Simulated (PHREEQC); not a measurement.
## Metal-bearing waste water: speciation

Consider water at 25 °C with 79 mmol/kgw FeSO4, 3.9 mmol/kgw H3AsO4, 11 mmol/kgw H2SO4 and 110 mmol/kgw Na2SO4. Closed to the air; pH follows from the charge balance.

All values are PHREEQC results (ion-association model, wateq4f.dat), not measurements.

Each row changes one thing in this solution. Precipitation was switched off in this run.

```csv
case,pH,ionic strength (mol/kgw),SO4-2 (mol/kgw),FeSO4 (mol/kgw),Fe+2 (mol/kgw),HSO4- (mol/kgw),SI of Melanterite (FeSO4:7H2O)
as made,2.34,0.431,0.117,0.0398,0.0374,0.0167,-1.42
temperature from 25 to 45 °C,2.47,0.409,0.110,0.0444,0.0329,0.0184,-1.74
diluted 2-fold with water,2.49,0.230,0.0639,0.0189,0.0201,0.00772,-1.75
Na2SO4 left out,2.13,0.188,0.0429,0.0324,0.0444,0.0125,(withheld)
H2SO4 left out,3.18,0.427,0.119,0.0412,0.0375,0.00247,-1.41
diluted 5-fold with water,2.71,0.0998,0.0284,0.00667,0.00902,0.00256,-2.21
0.027 mol/kgw NaHCO3 added,4.55,0.457,0.128,0.0414,0.0370,0.000112,-1.40
Na2SO4 from 0.11 to 0.165 mol/kgw,2.40,0.553,(withheld),0.0410,0.0363,0.0176,-1.40
H2SO4 from 0.011 to 0.0055 mol/kgw,2.59,0.429,0.118,0.0405,0.0374,0.00953,-1.41
```

Problem. What belongs in the gaps?

Solution. 
- Na2SO4 left out, SI of Melanterite (FeSO4:7H2O): -1.52
- Na2SO4 from 0.11 to 0.165 mol/kgw, SO4-2 (mol/kgw): 0.151

Away from 25 °C the constants follow the database's enthalpies or fits; those with neither stay at their 25 °C values.
